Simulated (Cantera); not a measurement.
Cantera with NASA thermochemical tables; ideal gases at 1 bar, condensed phases pure. Values are per mole of reaction as written; species without (g) are pure solids or liquids, kept so even where they would boil at 1 bar.

Task: Between 300 and 1025 K, where is each reaction favourable under standard conditions?
- 4 SF6(g) + 12 K + 6 H2S(g) = 12 KHF2 + 5 S2(g)

Result: 
- 4 SF6(g) + 12 K + 6 H2S(g) = 12 KHF2 + 5 S2(g): ΔG° is -5293 kJ at 300 K and -5016 kJ at 1025 K; it stays negative (K > 1). ΔH° is -5175 kJ and ΔS° -156 J/K at 1025 K.
